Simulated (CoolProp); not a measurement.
The fluid at 293.15 K and 0.0197 MPa is throttled through a valve to 0.00819 MPa with no heat exchange. The same conditions are run with several fluids, on thermodynamics alone (safety and materials aside).

Values from CoolProp's reference Helmholtz-energy equation of state of each fluid (acetone: Lemmon 2006; ethane: Bücker 2006; R124: de Vries 1995; c-C4F8 (RC318): Platzer 1990; R1123: Akasaka 2020). The equations of Platzer and Polt are older, rougher fits.

```csv
fluid,temperature change (K),final density (kg/m³)
acetone,-1.8,0.198
ethane,-0.1,0.101
R124,-0.3,0.460
c-C4F8 (RC318),-0.2,0.674
R1123,-0.2,0.276
```
